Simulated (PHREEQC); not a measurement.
Make-up at 20 °C: 0.021 mol/kgw Al2(SO4)3, 0.0048 mol/kgw NaHCO3 and 0.3 mol/kgw Na2SO4. Closed to the air; pH follows from the charge balance.

Model: ion-association model, phreeqc.dat, run in PHREEQC.

Problem. Give the saturation index SI = log(IAP/K) of Gibbsite (Al(OH)3), Al(OH)3(a) (Al(OH)3), before anything precipitates. Which could form?

Solution. Gibbsite +4.47; Al(OH)3(a) +1.73. Supersaturated: Gibbsite, Al(OH)3(a). (pH 5.62.)

The ionic strength is past about 0.7 mol/kgw, beyond the range of this activity model, so the values are rough.

A positive SI says that a solid can form, not how fast.
